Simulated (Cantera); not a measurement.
Cantera with NASA thermochemical tables; ideal gases at 1 bar, condensed phases pure. Values are per mole of reaction as written; species without (g) are pure solids or liquids, kept so even where they would boil at 1 bar.

2 CrO3(g) + 8 NO(g) = Cr2N + 7 NO2(g), with ΔH° = -30.6 kJ and ΔS° = -472.4 J/K at 300 K.

Task: How far is the shortcut ΔG° ≈ ΔH°(300 K) − T·ΔS°(300 K) from the full temperature-dependent value at 1198, 1248, 1298, 1348, 1398, 1448, 1498 K?

Result: 
```tsv
T (K)	shortcut (kJ)	full (kJ)	difference (kJ)	difference in log10 K
1198	535.3	535.5	-0.1	0.01
1248	559.0	558.5	0.5	-0.02
1298	582.6	581.4	1.2	-0.05
1348	606.2	604.2	2.0	-0.08
1398	629.8	627.0	2.8	-0.11
1448	653.4	649.7	3.8	-0.14
1498	677.1	672.3	4.8	-0.17
```
The shortcut ignores the heat-capacity change of the reaction.
